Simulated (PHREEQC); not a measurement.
PHREEQC input (ion-association model, wateq4f.dat):

```
SOLUTION 1
  temp 46
  units mmol/kgw
  pH 7 charge
  Cl 20
  Sr 10
  F 0.72
  Na 0.72
  Si 0.068
SOLUTION 2
  temp 46
  units mmol/kgw
  pH 7 charge
  S(6) 46
  Al 30
END
SELECTED_OUTPUT 1
  -reset false
  -pH true
  -pe true
  -ionic_strength true
  -water true
  -totals Al Cl F Na S Si Sr S(-2) S(6)
  -molalities H+ Al+3 Cl- F- Na+ SO4-2 H4SiO4 Sr+2 H3SiO4- H2SiO4-2
    NaSO4- AlOH+2 Al(OH)2+ Al(OH)3 Al(OH)4- AlF+2 AlF2+ AlF3 AlF4- AlSO4+
    Al(SO4)2- HSO4- H2S HS- S-2 O2 SrOH+ OH- SiF6-2 HF
    HF2- AlHSO4+2 H2F2 NaF SrSO4
  -equilibrium_phases Celestite SrF2 Boehmite Quartz Basaluminite Halite Mirabilite
PRINT
  -reset false
MIX 1
  1 1
  2 0
EQUILIBRIUM_PHASES 1
  Celestite 0 0
  SrF2 0 0
  Boehmite 0 0
  Quartz 0 0
  Basaluminite 0 0
  Halite 0 0
  Mirabilite 0 0
  O2(g) -0.68 10
END
# ... the last block is repeated for the other 20 points of share of solution B
```

Selected output (columns that matter, 21 of 21 rows; share of solution B added in front):

```
share of solution B	pH	mu	Al	Cl	F	Na	S	Si	Sr	m_H+	m_Al+3	m_Cl-	Celestite	Boehmite
0	6.7661	0.03072	0	0.02	0.00072	0.00072	0	6.8e-05	0.01	1.9718e-07	0	0.02	0	0
0.05	3.6402	0.029419	0.0014698	0.019	0.000684	0.000684	0.00019184	6.46e-05	0.0073919	0.00026296	0.00070108	0.019	0.0021082	3.0201e-05
0.1	3.4891	0.029983	0.0029883	0.018	0.000648	0.000648	0.00041106	6.12e-05	0.0048111	0.00037274	0.002007	0.018	0.0041889	1.1695e-05
0.15	3.3961	0.03046	0.0045	0.017	0.000612	0.000612	0.00096327	5.78e-05	0.0025633	0.00046205	0.0031103	0.017	0.0059367	0
0.2	3.328	0.030686	0.006	0.016	0.000576	0.000576	0.0023665	5.44e-05	0.0011665	0.00054069	0.0036307	0.016	0.0068335	0
0.25	3.2894	0.030951	0.0075	0.015	0.00054	0.00054	0.0046223	5.1e-05	0.00062224	0.0005912	0.0036159	0.015	0.0068778	0
0.3	3.2615	0.031606	0.009	0.014	0.000504	0.000504	0.0072104	4.76e-05	0.00041038	0.00063106	0.003464	0.014	0.0065896	0
0.35	3.2382	0.032676	0.0105	0.013	0.000468	0.000468	0.0099088	4.42e-05	0.0003088	0.00066694	0.0033232	0.013	0.0061912	0
0.4	3.2176	0.034074	0.012	0.012	0.000432	0.000432	0.012652	4.08e-05	0.00025178	0.00070069	0.0032207	0.012	0.0057482	0
0.45	3.199	0.035707	0.0135	0.011	0.000396	0.000396	0.015416	3.74e-05	0.00021615	0.00073295	0.0031545	0.011	0.0052839	0
0.5	3.1819	0.037499	0.015	0.01	0.00036	0.00036	0.018192	3.4e-05	0.00019212	0.00076406	0.0031172	0.01	0.0048079	0
0.55	3.1662	0.039397	0.0165	0.009	0.000324	0.000324	0.020975	3.06e-05	0.00017497	0.00079419	0.0031017	0.009	0.004325	0
0.6	3.1514	0.041362	0.018	0.008	0.000288	0.000288	0.023762	2.72e-05	0.00016217	0.00082347	0.0031026	0.008	0.0038378	0
0.65	3.1376	0.043368	0.0195	0.007	0.000252	0.000252	0.026552	2.38e-05	0.00015229	0.000852	0.0031157	0.007	0.0033477	0
0.7	3.1246	0.0454	0.021	0.006	0.000216	0.000216	0.029344	2.04e-05	0.00014443	0.00087985	0.0031379	0.006	0.0028556	0
0.75	3.1123	0.047443	0.0225	0.005	0.00018	0.00018	0.032138	1.7e-05	0.00013805	0.00090707	0.0031671	0.005	0.002362	0
0.8	3.1006	0.04949	0.024	0.004	0.000144	0.000144	0.034933	1.36e-05	0.00013275	0.00093373	0.0032016	0.004	0.0018672	0
0.85	3.0895	0.051535	0.0255	0.003	0.000108	0.000108	0.037728	1.02e-05	0.00012829	0.00095986	0.0032403	0.003	0.0013717	0
0.9	3.0789	0.053574	0.027	0.002	7.2e-05	7.2e-05	0.040524	6.8e-06	0.00012447	0.0009855	0.0032821	0.002	0.00087553	0
0.95	3.0687	0.055604	0.0285	0.001	3.6e-05	3.6e-05	0.043321	3.4e-06	0.00012117	0.0010107	0.0033265	0.001	0.00037883	0
1	3.0583	0.057389	0.03	0	0	0	0.046	0	0	0.0010369	0.0033777	0	0	0
```

At this temperature some constants are extrapolated from 25 °C, and those without enthalpy data are left unchanged. SiF6-2 is the database's only silicon fluoride. Fluoro complexes past AlF4- and FeF3 are missing from the database.
